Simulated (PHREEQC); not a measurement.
Copper plating or etch bath (model solution)

Make-up at 30 °C: 0.0025 mol/kgw CuCl2, 0.068 mol/kgw H2SO4 and 0.013 mol/kgw FeCl3. Closed to the air; pH follows from the charge balance.

All values are PHREEQC results (ion-association model, phreeqc.dat), not measurements.

Problem. Give the saturation index SI = log(IAP/K) of Fe(OH)3(a) (Fe(OH)3), Goethite (FeOOH), Hematite (Fe2O3), before anything precipitates. Which could form?

Solution. Fe(OH)3(a) -5.42; Goethite +0.65; Hematite +3.33. Supersaturated: Goethite, Hematite. (pH 1.14.)

A positive SI says that a solid can form, not how fast.
